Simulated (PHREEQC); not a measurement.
PHREEQC input (ion-association model, wateq4f.dat):

```
SOLUTION_MASTER_SPECIES
  Tma  Tma+  0  Tma  74.145  # tetramethylammonium, taken as a free cation
SOLUTION_SPECIES
  Tma+ = Tma+
    -log_k 0
    -gamma 4.0 0
SOLUTION 1
  temp 20
  units mol/kgw
  pH 7 charge
  Tma 0.56
  Si 0.00039
  K 0.00078
  Cl 0.31
END
```

Output (species under 1e-10 mol/kgw left out):

```
Initial solution 1.

-----------------------------Solution composition------------------------------

	Elements           Molality       Moles

	Cl                3.100e-01   3.100e-01
	K                 7.800e-04   7.800e-04
	Si                3.900e-04   3.900e-04
	Tma               5.600e-01   5.600e-01

----------------------------Description of solution----------------------------

                                       pH  =  13.371      Charge balance
                                       pe  =   4.000
                        Activity of water  =   0.981
                 Ionic strength (mol/kgw)  =   5.611e-01
                       Mass of water (kg)  =   1.000e+00
                 Total alkalinity (eq/kg)  =   2.508e-01
                       Temperature (°C)  =  20.00
                  Electrical balance (eq)  =  -2.075e-12
 Percent error, 100*(Cat-|An|)/(Cat+|An|)  =  -0.00
                               Iterations  =  12
                                  Total H  = 1.112634e+02
                                  Total O  = 5.575787e+01

----------------------------Distribution of species----------------------------

                                               Log       Log       Log    mole V
   Species          Molality    Activity  Molality  Activity     Gamma  cm³/mol

   OH-             2.501e-01   1.564e-01    -0.602    -0.806    -0.204     (0)
   H2O             5.551e+01   9.809e-01     1.744    -0.008     0.000     18.05
Cl            3.100e-01
   Cl-             3.100e-01   1.977e-01    -0.509    -0.704    -0.195     (0)
K             7.800e-04
   K+              7.800e-04   4.974e-04    -3.108    -3.303    -0.195     (0)
Si            3.900e-04
   H2SiO4-2        2.993e-04   6.675e-05    -3.524    -4.176    -0.652     (0)
   H3SiO4-         9.073e-05   5.842e-05    -4.042    -4.233    -0.191     (0)
   H4SiO4          1.774e-08   2.019e-08    -7.751    -7.695     0.056     (0)
Tma           5.600e-01
   Tma+            5.600e-01   3.606e-01    -0.252    -0.443    -0.191     (0)

------------------------------Saturation indices-------------------------------

  Phase               SI** log IAP   log K(293 K,   1 atm)

  Chalcedony       -4.07     -7.68   -3.61  SiO2
  Cristobalite     -4.02     -7.68   -3.66  SiO2
  H2(g)           -34.74    -37.87   -3.13  H2
  H2O(g)           -1.65     -0.01    1.64  H2O
  O2(g)           -15.44    -18.30   -2.85  O2
  Quartz           -3.62     -7.68   -4.06  SiO2
  Silicagel        -4.60     -7.68   -3.07  SiO2
  SiO2(a)          -4.92     -7.68   -2.75  SiO2

**For a gas, SI = log10(fugacity). Fugacity = pressure * phi / 1 atm.
  For ideal gases, phi = 1.
```

Precipitation was switched off in this run. Complexes and solids missing from the database can't appear. (CH3)4N+ isn't in the database: it is added as a free cation with an ion size of 4 Å. Rows of some solids may be left out of the saturation table. The pe isn't typed and stays at its default of 4, so the indices of metals, sulfur and redox gases mean little.
